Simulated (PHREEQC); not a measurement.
Part of a PHREEQC output (ion-association model, wateq4f.dat) (species under 1e-09 mol/kgw left out):

```
Initial solution 1.

-----------------------------Solution composition------------------------------

	Elements           Molality       Moles

	B                 4.400e-04   4.400e-04
	Br                2.700e-03   2.700e-03
	Ca                9.900e-02   9.900e-02
	Cl                1.980e-01   1.980e-01
	K                 2.700e-03   2.700e-03
	Na                2.200e-04   2.200e-04

----------------------------Description of solution----------------------------

                                       pH  =   8.995      Charge balance
                                       pe  =   4.000
                        Activity of water  =   0.995
                 Ionic strength (mol/kgw)  =   2.999e-01
                       Mass of water (kg)  =   1.000e+00
                 Total alkalinity (eq/kg)  =   2.200e-04
                       Temperature (°C)  =  20.00
                  Electrical balance (eq)  =  -5.928e-16
 Percent error, 100*(Cat-|An|)/(Cat+|An|)  =  -0.00
                               Iterations  =   7
                                  Total H  = 1.110136e+02
                                  Total O  = 5.550755e+01

----------------------------Distribution of species----------------------------

                                               Log       Log       Log    mole V
   Species          Molality    Activity  Molality  Activity     Gamma  cm³/mol

   OH-             9.872e-06   6.673e-06    -5.006    -5.176    -0.170     (0)
   H+              1.292e-09   1.012e-09    -8.889    -8.995    -0.106      0.00
   H2O             5.551e+01   9.948e-01     1.744    -0.002     0.000     18.05
B             4.400e-04
   H3BO3           2.363e-04   2.532e-04    -3.627    -3.597     0.030     (0)
   H2BO3-          2.037e-04   1.312e-04    -3.691    -3.882    -0.191     (0)
Br            2.700e-03
   Br-             2.700e-03   1.986e-03    -2.569    -2.702    -0.133     (0)
Ca            9.900e-02
   Ca+2            9.899e-02   2.892e-02    -1.004    -1.539    -0.534     (0)
   CaOH+           6.412e-06   4.717e-06    -5.193    -5.326    -0.133     (0)
Cl            1.980e-01
   Cl-             1.980e-01   1.352e-01    -0.703    -0.869    -0.166     (0)
K             2.700e-03
   K+              2.700e-03   1.844e-03    -2.569    -2.734    -0.166     (0)
Na            2.200e-04
   Na+             2.200e-04   1.598e-04    -3.658    -3.796    -0.139     (0)

------------------------------Saturation indices-------------------------------

  Phase               SI** log IAP   log K(293 K,   1 atm)

  H2(g)           -25.99    -29.12   -3.13  H2
  H2O(g)           -1.64     -0.00    1.64  H2O
  Halite           -6.24     -4.67    1.57  NaCl
  O2(g)           -32.94    -35.79   -2.85  O2
  Portlandite      -6.74     16.45   23.19  Ca(OH)2

**For a gas, SI = log10(fugacity). Fugacity = pressure * phi / 1 atm.
  For ideal gases, phi = 1.
```

Q: What share of the B does its main species hold, and what mean charge does dissolved B carry?

A: H3BO3 holds 54 % of the B; over all its species the charge per B is -0.46.

This is a speciation only: nothing precipitates in the calculation. Rows of some solids may be left out of the saturation table. The pe isn't typed and stays at its default of 4, so the indices of metals, sulfur and redox gases mean little.
